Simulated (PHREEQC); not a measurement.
**Arsenic or selenium liquor: an equilibrium model**

Make-up at 25 °C: 0.0038 mol H3AsO3 and 0.0034 mol H2SO4 per kg of water. Closed to the air; pH follows from the charge balance.

Model: ion-association model, wateq4f.dat, run in PHREEQC.

No solid was allowed to form.

Q: Estimate the pH, ionic strength.

A: pH 2.27; ionic strength 0.00828 mol/kgw.

Q: In which forms is S present?

A: SO4-2 72 %, HSO4- 28 % of the S.

Species that the database lacks are ignored.
